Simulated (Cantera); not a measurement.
Mixture: C2H4 : O2 : N2 = 1 : 3.61 : 13.6 (molar parts), equivalence ratio 0.83, at 0.355 atm, adiabatic and at constant pressure. Ignition delay is the time to a rise of 400 K.

Cantera simulation using GRI-Mech 3.0 (53 species, 325 reactions); the numbers are that mechanism's predictions, not measurements. GRI-Mech 3.0 was tuned for natural gas; its chemistry of ethylene as a main component is partial and can be far from experiment. Where the delays flatten at high temperature, the 400 K rule measures the pace of heat release, not the induction time.

Task: Predict: delay at 1248 K; delay at 1398 K; delay at 1548 K; delay at 1698 K; apparent activation energy between 1623 and 1773 K.

Result: 
```
Quantity                                                Value
--------------------------------------------------  ---------
delay at 1248 K                                      0.348 ms
delay at 1398 K                                      0.139 ms
delay at 1548 K                                       75.1 µs
delay at 1698 K                                       46.4 µs
apparent activation energy between 1623 and 1773 K  70 kJ/mol
```
